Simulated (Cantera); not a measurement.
Charge: 1 mol Si(CH3)4, 0.81 mol C2H2, a varied amount of H2, at 6.10 mbar.

Cantera equilibrium calculation (NASA polynomials, part measured and part estimated; ideal gas, pure solids and liquids). Candidate condensed phases: C, C6H6, C7H8, C8H18, Si, SiC; 87 gas species. Rates play no part.

Stable condensed phases, one row left out:

```
T in K \ n(H2) in mol
          3.8  6.2   10   16   27   43   71  110  190  300  500  810 1300
   2325     A    A    A    B    B    B    B    B    B    B    B    C    C
   2300     A    A    A    A    B    B    B    B    B    B    B    C    C
   2275     A    A    A    A    A    B    B    B    B    B    B    C    C
   2250     A    A    A    A    A    A    B    B    B    B    B    B    C
   2225     A    A    A    A    A    A    A    B    B    B    B    B    C
   2200     A    A    A    A    A    A    A    A    B    B    B    B    C
   2150     A    A    A    A    A    A    A    A    A    B    B    B    B
   2125     A    A    A    A    A    A    A    A    A    A    B    B    B
   2100     A    A    A    A    A    A    A    A    A    A    B    B    B
```

A: C + SiC; B: C; C: gas only.

**Question.** Give the row for 2175 K.

**Answer.** 3.8: C + SiC; 6.2: C + SiC; 10: C + SiC; 16: C + SiC; 27: C + SiC; 43: C + SiC; 71: C + SiC; 110: C + SiC; 190: C; 300: C; 500: C; 810: C; 1300: gas only.
